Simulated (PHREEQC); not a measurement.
PHREEQC input (ion-association model, phreeqc.dat):

```
SOLUTION 1
  temp 25
  units mmol/kgw
  pH 7 charge
  N(5) 94
  Cu(2) 47
  Cl 46.2
  Fe(3) 13
END
```

Output (species under 1e-12 mol/kgw left out):

```
Initial solution 1.

-----------------------------Solution composition------------------------------

	Elements           Molality       Moles

	Cl                4.620e-02   4.620e-02
	Cu(2)             4.700e-02   4.700e-02
	Fe(3)             1.300e-02   1.300e-02
	N(5)              9.400e-02   9.400e-02

----------------------------Description of solution----------------------------

                                       pH  =   2.042      Charge balance
                                       pe  =   4.000
    Specific Conductance (µS/cm,  25°C)  = 13965
                        Density (g/cm³)  =   1.00585
                               Volume (L)  =   1.00538
                        Activity of water  =   0.996
                 Ionic strength (mol/kgw)  =   2.109e-01
                       Mass of water (kg)  =   1.000e+00
                 Total alkalinity (eq/kg)  =  -3.320e-02
                       Temperature (°C)  =  25.00
                  Electrical balance (eq)  =  -1.130e-12
 Percent error, 100*(Cat-|An|)/(Cat+|An|)  =  -0.00
                               Iterations  =  12
                                  Total H  = 1.110280e+02
                                  Total O  = 5.579242e+01

----------------------------Distribution of species----------------------------

                                               Log       Log       Log    mole V
   Species          Molality    Activity  Molality  Activity     Gamma  cm³/mol

   H+              1.141e-02   9.074e-03    -1.943    -2.042    -0.099      0.00
   OH-             1.582e-12   1.112e-12   -11.801   -11.954    -0.153     -3.48
   H2O             5.551e+01   9.965e-01     1.744    -0.002     0.000     18.07
Cl            4.620e-02
   Cl-             4.180e-02   2.975e-02    -1.379    -1.527    -0.148     18.47
   FeCl+2          2.465e-03   7.207e-04    -2.608    -3.142    -0.534     (0)
   CuCl+           1.638e-03   1.170e-03    -2.786    -2.932    -0.146      1.16
   FeCl2+          1.302e-04   9.575e-05    -3.885    -4.019    -0.134     (0)
   CuCl2           1.780e-05   1.869e-05    -4.750    -4.728     0.021     31.02
   FeCl3           2.713e-07   2.848e-07    -6.567    -6.545     0.021     (0)
   CuCl3-          2.761e-09   1.972e-09    -8.559    -8.705    -0.146     (0)
   CuCl4-2         1.006e-12   2.941e-13   -11.998   -12.532    -0.534     (0)
Cu(2)         4.700e-02
   Cu+2            4.534e-02   1.461e-02    -1.343    -1.835    -0.492    -25.74
   CuCl+           1.638e-03   1.170e-03    -2.786    -2.932    -0.146      1.16
   CuCl2           1.780e-05   1.869e-05    -4.750    -4.728     0.021     31.02
   CuOH+           2.246e-08   1.605e-08    -7.648    -7.795    -0.146     (0)
   CuCl3-          2.761e-09   1.972e-09    -8.559    -8.705    -0.146     (0)
   Cu2(OH)2+2      3.672e-10   1.127e-10    -9.435    -9.948    -0.513     (0)
   Cu(OH)2         3.508e-12   3.682e-12   -11.455   -11.434     0.021     (0)
   CuCl4-2         1.006e-12   2.941e-13   -11.998   -12.532    -0.534     (0)
Fe(3)         1.300e-02
   Fe+3            6.287e-03   8.023e-04    -2.202    -3.096    -0.894     (0)
   FeCl+2          2.465e-03   7.207e-04    -2.608    -3.142    -0.534     (0)
   FeOH+2          1.946e-03   5.688e-04    -2.711    -3.245    -0.534     (0)
   Fe2(OH)2+4      9.814e-04   8.710e-06    -3.008    -5.060    -2.052     (0)
   FeCl2+          1.302e-04   9.575e-05    -3.885    -4.019    -0.134     (0)
   Fe3(OH)4+5      6.050e-05   3.764e-08    -4.218    -7.424    -3.206     (0)
   Fe(OH)2+        2.785e-05   2.069e-05    -4.555    -4.684    -0.129     (0)
   FeCl3           2.713e-07   2.848e-07    -6.567    -6.545     0.021     (0)
   Fe(OH)3         2.788e-10   2.927e-10    -9.555    -9.534     0.021     (0)
N(5)          9.400e-02
   NO3-            9.400e-02   6.485e-02    -1.027    -1.188    -0.161     29.91

------------------------------Saturation indices-------------------------------

  Phase               SI** log IAP   log K(298 K,   1 atm)

  Fe(OH)3(a)       -1.86      3.03    4.89  Fe(OH)3
  Goethite          4.03      3.03   -1.00  FeOOH
  H2(g)           -12.13    -15.23   -3.10  H2
  H2O(g)           -1.50     -0.00    1.50  H2O
  Hematite         10.07      6.06   -4.01  Fe2O3
  O2(g)           -59.02    -61.91   -2.89  O2

**For a gas, SI = log10(fugacity). Fugacity = pressure * phi / 1 atm.
  For ideal gases, phi = 1.
```

This is a speciation only: nothing precipitates in the calculation. Examples of supersaturated solids here: Hematite (slow to form), Goethite (slow to form). Others may be too. Rows of some solids may be left out of the saturation table. The pe isn't typed and stays at its default of 4, so the indices of metals, sulfur and redox gases mean little. The printed conductance leaves out ions that have no diffusion coefficient in the database.
